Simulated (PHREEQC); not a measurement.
## Spent oxide etchant: speciation

A solution holds 1.5 mmol/kgw HF, 0.21 mmol/kgw (NH4)2SiF6 and 1.15 mmol/kgw HBF4, at 56 °C. Closed to the air; pH follows from the charge balance.

Computed with PHREEQC (ion-association model, phreeqc.dat).

**Question.** Give the saturation index SI = log(IAP/K) of SiO2(a) (SiO2), Chalcedony (SiO2), Quartz (SiO2), before anything precipitates. Which could form?

**Answer.** SiO2(a) -1.44; Chalcedony -0.70; Quartz -0.35. All of them are undersaturated. (pH 2.88.)

Away from 25 °C the constants follow the database's enthalpies or fits; those with neither stay at their 25 °C values. SiF6-2 is the database's only silicon fluoride. Real BF4- forms and hydrolyses slowly; the run takes it at equilibrium.

A positive SI says that a solid can form, not how fast.
